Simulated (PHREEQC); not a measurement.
Dissolve 0.0047 mol NaOH, 0.0012 mol Na2SiO3 and 0.0037 mol (CH3)4NCl per kg of water at 20 °C. Closed to the air; pH follows from the charge balance.

Computed with PHREEQC (ion-association model, phreeqc.dat).

Each row changes one thing in this solution. Precipitation was switched off in this run.

```
case                                              pH  ionic strength (mol/kgw)  SI of Halite (NaCl)
---------------------------------------------  -----  ------------------------  -------------------
as made                                        11.88                    0.0109                -6.24
diluted 10-fold with water                     10.93                   0.00108                -8.18
NaOH left out                                    ___                   0.00611                  ___
(CH3)4NCl from 0.0037 to 0.00407 mol/kgw       11.88                    0.0112                -6.20
Na2SiO3 left out                               11.79                   0.00840                -6.41
temperature from 20 to 5 °C                    12.45                    0.0109                -6.22
temperature from 20 to 70 °C                   10.51                    0.0108                -6.28
NaOH replaced by NaH2PO4 at the same molality   7.09                    0.0132                -6.25
(CH3)4NCl from 0.0037 to 0.00555 mol/kgw       11.88                    0.0127                -6.07
```

What belongs in the gaps?


- NaOH left out, pH: 11.22
- NaOH left out, SI of Halite (NaCl): -6.69

Some of these states are supersaturated (in Quartz (slow to form), Chalcedony (slow to form), for instance). (CH3)4N+ isn't in the database: it is added as a free cation with an ion size of 4 Å. Away from 25 °C the constants follow the database's enthalpies or fits; those with neither stay at their 25 °C values.
